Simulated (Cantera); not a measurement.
Feed: 1 mol c-C4F8, 0.035 mol Si, at 2525 K and 0.760 bar.

Equilibrium computed with Cantera from the NASA thermochemical tables; the gas is ideal and each condensed phase is pure. Candidate condensed phases: C, Si, SiC; 23 gas species. The feed counts by its element totals alone. The tables' values for C2F4, SiF3 are old estimates; treat these amounts as uncertain. Gases not in the tables: C2F6 and larger saturated fluorocarbons. The numbers say what is thermodynamically allowed, not how fast it happens.

Base state: CF4 0.587, CF2 0.299, F 0.0641, CF3 0.0342, SiF4 0.0138, CF 0.00226, C2F4 0.000111, C2F2 3.38e-5 (mole fractions); condensed: C(graphite).

Q: What changes in the equilibrium state with this change: c-C4F8 replaced by CH3Cl?

A: 
```csv
species,before,after
H2,0,0.497
HCl,0,0.443
H,0,0.0227
CF4,0.587,0
CF2,0.299,0
F,0.0641,0
CF3,0.0342,0
SiCl2,0,0.0159
Cl,0,0.0142
SiF4,0.0138,0
C2H2 (acetylene),0,0.00597
CF,0.00226,0
SiCl3,0,0.000471
SiCl,0,0.000458
"C(graphite), mol",1.67,0.975
```
The tables' values for SiCl3, SiCl are old estimates; treat these amounts as uncertain. Gases not in the tables: Si2H6 and higher silanes. Further candidate phases: C6H6, C7H8, C8H18.
